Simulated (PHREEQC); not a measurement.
Part of a PHREEQC output (ion-association model, wateq4f.dat) (species under 1e-09 mol/kgw left out):

```
Initial solution 1.

-----------------------------Solution composition------------------------------

	Elements           Molality       Moles

	Na                4.200e-02   4.200e-02
	S(6)              7.190e-02   7.190e-02
	Zn                1.900e-03   1.900e-03

----------------------------Description of solution----------------------------

                                       pH  =   1.356      Charge balance
                                       pe  =   4.000
                        Activity of water  =   0.997
                 Ionic strength (mol/kgw)  =   1.223e-01
                       Mass of water (kg)  =   1.000e+00
                 Total alkalinity (eq/kg)  =  -9.800e-02
                       Temperature (°C)  =  20.00
                  Electrical balance (eq)  =   2.242e-14
 Percent error, 100*(Cat-|An|)/(Cat+|An|)  =   0.00
                               Iterations  =   9
                                  Total H  = 1.111104e+02
                                  Total O  = 5.579382e+01

----------------------------Distribution of species----------------------------

                                               Log       Log       Log    mole V
   Species          Molality    Activity  Molality  Activity     Gamma  cm³/mol

   H+              5.384e-02   4.406e-02    -1.269    -1.356    -0.087      0.00
   H2O             5.551e+01   9.972e-01     1.744    -0.001     0.000     18.05
Na            4.200e-02
   Na+             4.030e-02   3.113e-02    -1.395    -1.507    -0.112     (0)
   NaSO4-          1.704e-03   1.325e-03    -2.769    -2.878    -0.109     (0)
S(6)          7.190e-02
   HSO4-           4.416e-02   3.376e-02    -1.355    -1.472    -0.117     (0)
   SO4-2           2.498e-02   8.769e-03    -1.602    -2.057    -0.455     (0)
   NaSO4-          1.704e-03   1.325e-03    -2.769    -2.878    -0.109     (0)
   ZnSO4           7.362e-04   7.572e-04    -3.133    -3.121     0.012     (0)
   Zn(SO4)2-2      1.582e-04   5.613e-05    -3.801    -4.251    -0.450     (0)
Zn            1.900e-03
   Zn+2            1.006e-03   3.830e-04    -2.998    -3.417    -0.419     (0)
   ZnSO4           7.362e-04   7.572e-04    -3.133    -3.121     0.012     (0)
   Zn(SO4)2-2      1.582e-04   5.613e-05    -3.801    -4.251    -0.450     (0)

------------------------------Saturation indices-------------------------------

  Phase               SI** log IAP   log K(293 K,   1 atm)

  Bianchite        -3.72     -5.48   -1.76  ZnSO4:6H2O
  Goslarite        -3.48     -5.48   -2.00  ZnSO4:7H2O
  H2(g)           -10.71    -13.84   -3.13  H2
  H2O(g)           -1.64     -0.00    1.64  H2O
  Mirabilite       -3.73     -5.08   -1.35  Na2SO4:10H2O
  O2(g)           -63.49    -66.34   -2.85  O2
  Thenardite       -4.90     -5.07   -0.17  Na2SO4
  Zincite(c)      -12.12     -0.71   11.41  ZnO
  Zincosite        -8.72     -5.47    3.25  ZnSO4
  Zn(OH)2-a       -13.16     -0.71   12.45  Zn(OH)2
  Zn(OH)2-b       -12.46     -0.71   11.75  Zn(OH)2
  Zn(OH)2-c       -12.91     -0.71   12.20  Zn(OH)2
  Zn(OH)2-e       -12.21     -0.71   11.50  Zn(OH)2
  Zn(OH)2-g       -12.42     -0.71   11.71  Zn(OH)2
  Zn2(OH)2SO4     -13.68     -6.18    7.50  Zn2(OH)2SO4
  Zn3O(SO4)2      -31.45    -11.65   19.80  ZnO:2ZnSO4
  Zn4(OH)6SO4     -36.00     -7.60   28.40  Zn4(OH)6SO4
  ZnMetal         -37.63    -11.42   26.22  Zn
  ZnO(a)          -12.02     -0.71   11.31  ZnO
  ZnSO4:H2O        -5.04     -5.48   -0.44  ZnSO4:H2O

**For a gas, SI = log10(fugacity). Fugacity = pressure * phi / 1 atm.
  For ideal gases, phi = 1.
```

### Question
What share of the S does its main species hold, and what mean charge does dissolved S carry?

### Answer
HSO4- holds 61 % of the S; over all its species the charge per S is -1.34.

This is a speciation only: nothing precipitates in the calculation. Complexes and solids missing from the database can't appear. Rows of some solids may be left out of the saturation table. The pe isn't typed and stays at its default of 4, so the indices of metals, sulfur and redox gases mean little.
